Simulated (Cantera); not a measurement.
**Adiabatic ignition**

An adiabatic, constant-pressure homogeneous reactor starts with C2H4 : O2 : N2 = 1 : 1.3 : 4.9 (molar parts), at 1575 K and 730000 Pa.

Detailed kinetics in Cantera: GRI-Mech 3.0 (53 species, 325 reactions). GRI-Mech 3.0 was tuned for natural gas; its chemistry of ethylene as a main component is partial and can be far from experiment.

```json
[
 {"t (s)": "7.00e-6", "T (K)": "2804", "x C2H4": "3.45e-5", "x O2": "9.94e-5", "x H2O2": "1.61e-8", "x H": "0.00761", "x HCN": "0.000408", "x CO2": "0.0162", "x H2O": "0.0843"},
 {"t (s)": "2.51e-5", "T (K)": "2782", "x C2H4": "2.06e-6", "x O2": "4.54e-6", "x H2O2": "3.59e-9", "x H": "0.00879", "x HCN": "0.000711", "x CO2": "0.0115", "x H2O": "0.0594"},
 {"t (s)": "9.03e-5", "T (K)": "2764", "x C2H4": "3.09e-11", "x O2": "5.40e-6", "x H2O2": "4.00e-9", "x H": "0.0106", "x HCN": "0.000117", "x CO2": "0.0105", "x H2O": "0.0550"},
 {"t (s)": "0.000325", "T (K)": "2766", "x C2H4": "<1e-12", "x O2": "5.82e-6", "x H2O2": "4.25e-9", "x H": "0.0109", "x HCN": "5.58e-6", "x CO2": "0.0105", "x H2O": "0.0551"},
 {"t (s)": "0.00117", "T (K)": "2767", "x C2H4": "<1e-12", "x O2": "5.89e-6", "x H2O2": "4.29e-9", "x H": "0.0109", "x HCN": "2.92e-6", "x CO2": "0.0105", "x H2O": "0.0552"},
 {"t (s)": "0.00419", "T (K)": "2767", "x C2H4": "<1e-12", "x O2": "5.89e-6", "x H2O2": "4.29e-9", "x H": "0.0109", "x HCN": "2.80e-6", "x CO2": "0.0105", "x H2O": "0.0552"},
 {"t (s)": "0.0150", "T (K)": "2767", "x C2H4": "<1e-12", "x O2": "5.89e-6", "x H2O2": "4.29e-9", "x H": "0.0109", "x HCN": "2.80e-6", "x CO2": "0.0105", "x H2O": "0.0552"},
 {"t (s)": "0.0540", "T (K)": "2767", "x C2H4": "<1e-12", "x O2": "5.89e-6", "x H2O2": "4.29e-9", "x H": "0.0109", "x HCN": "2.80e-6", "x CO2": "0.0105", "x H2O": "0.0552"},
 {"t (s)": "0.194", "T (K)": "2767", "x C2H4": "<1e-12", "x O2": "5.89e-6", "x H2O2": "4.29e-9", "x H": "0.0109", "x HCN": "2.80e-6", "x CO2": "0.0105", "x H2O": "0.0552"},
 {"t (s)": "0.697", "T (K)": "2767", "x C2H4": "<1e-12", "x O2": "5.89e-6", "x H2O2": "4.29e-9", "x H": "0.0109", "x HCN": "2.80e-6", "x CO2": "0.0105", "x H2O": "0.0552"},
 {"t (s)": "2.51", "T (K)": "2767", "x C2H4": "<1e-12", "x O2": "5.89e-6", "x H2O2": "4.29e-9", "x H": "0.0109", "x HCN": "2.80e-6", "x CO2": "0.0105", "x H2O": "0.0552"},
 {"t (s)": "9.00", "T (K)": "2767", "x C2H4": "<1e-12", "x O2": "5.89e-6", "x H2O2": "4.29e-9", "x H": "0.0109", "x HCN": "2.80e-6", "x CO2": "0.0105", "x H2O": "0.0552"}
]
```
x: mole fraction; the columns are a selection and need not sum to one.

* **time of steepest temperature rise**: 3.62 µs
* **temperature at 9.00 s**: 2767 K
* **equilibrium temperature**: 2767 K
* **x(C2H4) at 9.00 s**: <1e-12 (gas-phase equilibrium <1e-12)
* **x(O2) at 9.00 s**: 5.89e-6 (gas-phase equilibrium 5.89e-6)
* **x(H2O2) at 9.00 s**: 4.29e-9 (gas-phase equilibrium 4.29e-9)
